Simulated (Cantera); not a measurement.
Input: 1 mol CHF3, 1.4 mol HCl, at 150 Pa.

These are equilibrium values from Cantera (NASA tables, ideal gas, pure condensed phases), not measurements of a reactor. Candidate condensed phases: C, C6H6, C7H8, C8H18; 118 gas species. Equilibrium is a limit: real reactors are often held back by kinetics, nucleation or transport. All values below are at 2875 K.

Base state: HF 0.384, Cl 0.268, F 0.182, H 0.0768, C3 0.0511, CF 0.0160, C 0.00973, C2 0.00508 (mole fractions); condensed: gas only.

### Question
What changes in the equilibrium state with this change: HCl from 1.4 to 0.19 mol?

### Answer
| species | before | after |
|---|---|---|
| F | 0.182 | 0.491 |
| HF | 0.384 | 0.317 |
| Cl | 0.268 | 0.0541 |
| H | 0.0768 | 0.0235 |
| CF | 0.0160 | 0.0433 |
| C3 | 0.0511 | 0.0517 |
| HCl | 0.00402 | 0.000249 |
| H2 | 0.000789 | 7.42e-5 |
| C2H2 (acetylene) | 3.34e-5 | 3.16e-6 |
| C(graphite), mol | 0 | 0.209 |
